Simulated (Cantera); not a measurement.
## Gas-phase reforming

An isothermal, constant-pressure homogeneous reactor starts with 42.9 % CH4, 55.7 % CO2, 1.37 % N2, at 1323 K and 100.0 Torr.

Model: GRI-Mech 3.0 (53 species, 325 reactions), integrated in Cantera.

```tsv
t (s)	x CH4	x CO2	x OH	x H2O	x H
0.000300	0.429	0.557	3.67e-12	1.71e-9	1.01e-9
0.00103	0.429	0.557	3.68e-12	5.92e-9	1.01e-9
0.00354	0.429	0.557	3.74e-12	2.05e-8	1.02e-9
0.0122	0.429	0.557	4.23e-12	7.42e-8	1.16e-9
0.0418	0.429	0.557	5.16e-12	2.96e-7	1.41e-9
0.144	0.429	0.557	7.70e-12	1.31e-6	2.09e-9
0.493	0.428	0.557	2.12e-11	8.80e-6	5.67e-9
1.69	0.424	0.556	9.42e-11	0.000107	2.37e-8
5.82	0.411	0.550	4.03e-10	0.00139	8.43e-8
20.0	0.372	0.523	1.62e-9	0.0132	2.11e-7
```
x: mole fraction; the columns are a selection and need not sum to one.

Equilibrium at this temperature and pressure: CH4 7.65e-7, CO2 0.0272, OH 4.10e-9, H2O 0.0420, H 2.83e-6 (gas phase only).
